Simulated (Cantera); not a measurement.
A perfectly stirred reactor is fed with 6.37 % C₂H₄, 19.7 % O₂, 73.9 % N₂, equivalence ratio 0.97, at 101000 Pa; it is adiabatic with a 525 K inlet, and is followed from long to short residence time, starting on the burning branch (τ in s: 0.054, 0.016, 0.0049, 0.0015, 0.00044, 0.00013, 3.9e-05, 1.2e-05, 3.5e-06).

Detailed kinetics in Cantera: GRI-Mech 3.0 (53 species, 325 reactions). GRI-Mech 3.0 was tuned for natural gas; its chemistry of ethylene as a main component is partial and can be far from experiment.

**Question.** Predict: blow-out, bracketed by the residence times tried; x(C₂H₄) at τ = 54.0 ms; x(O₂) at τ = 54.0 ms; x(HO₂) at τ = 54.0 ms; x(C₂H₂) at τ = 54.0 ms; x(CO₂) at τ = 54.0 ms; x(C₂H₄) at τ = 0.440 ms; x(O₂) at τ = 0.440 ms; x(HO₂) at τ = 0.440 ms; x(C₂H₂) at τ = 0.440 ms; x(CO₂) at τ = 0.440 ms.

**Answer.** 
```json
{
 "blow_out_bracketed_by_the_residence_times_tried": "burning at 39.0 µs, out at 12.0 µs",
 "x(C₂H₄) at τ = 54.0 ms": "1.07e-6",
 "x(O₂) at τ = 54.0 ms": "0.0160",
 "x(HO₂) at τ = 54.0 ms": "1.93e-6",
 "x(C₂H₂) at τ = 54.0 ms": "1.25e-6",
 "x(CO₂) at τ = 54.0 ms": "0.101",
 "x(C₂H₄) at τ = 0.440 ms": "5.61e-5",
 "x(O₂) at τ = 0.440 ms": "0.0299",
 "x(HO₂) at τ = 0.440 ms": "5.56e-6",
 "x(C₂H₂) at τ = 0.440 ms": "2.83e-5",
 "x(CO₂) at τ = 0.440 ms": "0.0766"
}
```
